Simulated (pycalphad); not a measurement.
Computed with pycalphad from the COST 507 light-alloy database (1999), at 1 atm. The data set is of 1999 and partly superseded. Kinetics are ignored, which matters at the lower temperatures.

Which phases does Fe-40 at.% Mg hold at 805 K, with what compositions and amounts?

bcc with <0.01 at.% Mg and hcp with >99.99 at.% Mg. The lever rule gives (40 − 0.0)/(100.0 − 0.0) = 0.40 of hcp and 0.60 of bcc.

Which phases does Fe-36 at.% Mg hold at 588 K, with what compositions and amounts?

bcc with <0.01 at.% Mg and hcp with >99.99 at.% Mg. The lever rule gives (36 − 0.0)/(100.0 − 0.0) = 0.36 of hcp and 0.64 of bcc.

Which phases does Fe-69 at.% Mg hold at 458 K, with what compositions and amounts?

bcc with <0.01 at.% Mg and hcp with >99.99 at.% Mg. The lever rule gives (69 − 0.0)/(100.0 − 0.0) = 0.69 of hcp and 0.31 of bcc.

Which phases does Fe-89 at.% Mg hold at 1173 K, with what compositions and amounts?

bcc with 0.07 at.% Mg and liquid with 99.93 at.% Mg. The lever rule gives (89 − 0.1)/(99.9 − 0.1) = 0.89 of liquid and 0.11 of bcc.
